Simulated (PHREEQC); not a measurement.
Part of a PHREEQC output (ion-association model, phreeqc.dat) (species under 1e-09 mol/kgw left out):

```
Initial solution 1.

-----------------------------Solution composition------------------------------

	Elements           Molality       Moles

	C(4)              5.800e-04   5.800e-04
	Cl                1.160e-01   1.160e-01
	Mg                5.800e-02   5.800e-02
	Si                3.200e-05   3.200e-05

----------------------------Description of solution----------------------------

                                       pH  =   4.733      Charge balance
                                       pe  =   4.000
    Specific Conductance (µS/cm,  25°C)  = 10981
                        Density (g/cm³)  =   1.00164
                               Volume (L)  =   1.00391
                        Activity of water  =   0.997
                 Ionic strength (mol/kgw)  =   1.740e-01
                       Mass of water (kg)  =   1.000e+00
                 Total alkalinity (eq/kg)  =   4.819e-17
                       Total CO2 (mol/kg)  =   5.800e-04
                       Temperature (°C)  =  25.00
                  Electrical balance (eq)  =   3.738e-17
 Percent error, 100*(Cat-|An|)/(Cat+|An|)  =   0.00
                               Iterations  =   7
                                  Total H  = 1.110126e+02
                                  Total O  = 5.550753e+01

----------------------------Distribution of species----------------------------

                                               Log       Log       Log    mole V
   Species          Molality    Activity  Molality  Activity     Gamma  cm³/mol

   H+              2.302e-05   1.849e-05    -4.638    -4.733    -0.095      0.00
   H2O             5.551e+01   9.970e-01     1.744    -0.001     0.000     18.07
C(4)          5.800e-04
   CO2             5.570e-04   5.797e-04    -3.254    -3.237     0.017     34.43
   HCO3-           1.843e-05   1.391e-05    -4.735    -4.857    -0.122     25.45
   MgHCO3+         4.589e-06   3.344e-06    -5.338    -5.476    -0.137      5.70
   (CO2)2          5.927e-09   6.169e-09    -8.227    -8.210     0.017     68.87
Cl            1.160e-01
   Cl-             1.160e-01   8.420e-02    -0.936    -1.075    -0.139     18.43
Mg            5.800e-02
   Mg+2            5.800e-02   2.055e-02    -1.237    -1.687    -0.450    -20.97
   MgHCO3+         4.589e-06   3.344e-06    -5.338    -5.476    -0.137      5.70
   MgOH+           5.215e-09   4.025e-09    -8.283    -8.395    -0.113     (0)
Si            3.200e-05
   H4SiO4          3.200e-05   3.331e-05    -4.495    -4.477     0.017     52.08

------------------------------Saturation indices-------------------------------

  Phase               SI** log IAP   log K(298 K,   1 atm)

  Chalcedony       -0.92     -4.47   -3.55  SiO2
  Chrysotile      -17.82     14.38   32.20  Mg3Si2O5(OH)4
  CO2(g)           -1.77     -3.24   -1.47  CO2
  H2(g)           -17.52    -20.62   -3.10  H2
  H2O(g)           -1.50     -0.00    1.50  H2O
  O2(g)           -48.26    -51.15   -2.89  O2
  Quartz           -0.49     -4.47   -3.98  SiO2
  Sepiolite       -13.63      2.13   15.76  Mg2Si3O7.5OH:3H2O
  Sepiolite(d)    -16.53      2.13   18.66  Mg2Si3O7.5OH:3H2O
  SiO2(a)          -1.76     -4.47   -2.71  SiO2
  Talc            -15.97      5.43   21.40  Mg3Si4O10(OH)2

**For a gas, SI = log10(fugacity). Fugacity = pressure * phi / 1 atm.
  For ideal gases, phi = 1.
```

**Question.** What share of the C does its main species hold, and what mean charge does dissolved C carry?

**Answer.** CO2 holds 96 % of the C; over all its species the charge per C is -0.02.

Precipitation was switched off in this run. Rows of some solids may be left out of the saturation table. The pe isn't typed and stays at its default of 4, so the indices of metals, sulfur and redox gases mean little.
